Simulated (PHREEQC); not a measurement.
Model water analysis in mmol/kgw, 25 °C, pH 6.49, pe -1.7: Na 6.89; K 2.32; Ca 4.75; Mg 0.628; Cl 9.13; S(6) 2.66; Alkalinity (meq/kgw) 5.61; Fe(2) 0.0291; Br 0.00659; Ba 0.02.

Valence states are taken as typed.

Model: ion-association model, phreeqc.dat, run in PHREEQC.

Precipitation was switched off in this run.

Problem. Estimate the ionic strength, specific conductance.

Solution. ionic strength 0.0255 mol/kgw; specific conductance 2020 µS/cm.

Problem. In which forms is Fe present?

Solution. Fe+2 70 %, FeHCO3+ 21 %, FeSO4 7.9 %, FeCO3 0.6 % of the Fe.

Examples of supersaturated solids here: Barite. Others may be too.
